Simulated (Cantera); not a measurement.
A closed system holds: 1 mol FeS, a varied amount of O₂, 0.14 mol CO₂, at 1300000 Pa.

These are equilibrium values from Cantera (NASA tables, ideal gas, pure condensed phases), not measurements of a reactor. Candidate condensed phases: C, Fe, Fe(CO)₅, FeO, FeS, FeSO₄, FeS₂, Fe₂O₃, Fe₂(SO₄)₃, Fe₃O₄, S; 25 gas species. Mutual solubility and eutectic melting of coexisting phases are not modelled. FeS: taken at fixed stoichiometry. Equilibrium is a limit: real reactors are often held back by kinetics, nucleation or transport.

Stable condensed phases, one row left out:

```
T in K \ n(O₂) in mol
         0.14 0.29 0.45  0.6 0.75 0.91  1.1
   1448     A    A    A    A    A    A    A
   1398     A    A    A    A    A    A    A
   1348     A    A    A    A    A    A    A
   1298     A    A    A    A    A    A    A
   1248     A    A    A    A    A    A    A
   1198     A    A    A    A    A    A    A
   1148     A    A    A    A    A    A    A
   1098     A    A    A    A    A    A    A
   1048     A    A    A    A    A    A    A
    998     A    A    A    A    A    A    A
    898     B    B    C    C    C    C    C
    848     B    B    C    C    C    C    C
    798     B    B    C    C    C    C    C
```

A: FeS + Fe₃O₄; B: FeS + FeS₂ + Fe₃O₄; C: FeS₂ + Fe₃O₄.

### Question
Give the row for 948 K.

### Answer
0.14: FeS + Fe₃O₄; 0.29: FeS + FeS₂ + Fe₃O₄; 0.45: FeS + FeS₂ + Fe₃O₄; 0.6: FeS₂ + Fe₃O₄; 0.75: FeS₂ + Fe₃O₄; 0.91: FeS₂ + Fe₃O₄; 1.1: FeS₂ + Fe₃O₄.
